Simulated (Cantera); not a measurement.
**Equilibrium for silicon carbide growth: Si(CH3)4 + H2**

Charge: 1 mol Si(CH3)4, a varied amount of H2, held at 100000 Pa.

These are equilibrium values from Cantera (NASA tables, ideal gas, pure condensed phases), not measurements of a reactor. Candidate condensed phases: C, C6H6, C7H8, C8H18, Si, SiC; 87 gas species. The numbers say what is thermodynamically allowed, not how fast it happens.

Stable condensed phases:

```
T in °C \ n(H2) in mol
          120  250  380  520  650  780  920 1100 1200 1300 1400
   1752     A    A    A    A    A    A    A    A    A    A    B
   1652     A    A    A    A    A    A    A    A    A    A    A
   1552     A    A    A    A    A    A    A    A    A    A    A
   1452     A    A    A    A    A    A    A    A    A    A    A
   1352     A    A    A    A    A    A    A    A    A    A    A
   1252     A    A    A    A    A    A    A    A    A    A    B
   1152     A    A    A    A    A    A    B    B    B    B    B
   1052     A    A    A    B    B    B    B    B    B    B    B
    952     A    B    B    B    B    B    B    B    B    B    B
    852     B    B    B    B    B    B    B    B    B    B    B
    752     B    B    B    B    B    B    B    B    B    B    B
    652     B    B    B    B    B    B    B    B    B    B    B
```

A: C + SiC; B: SiC.
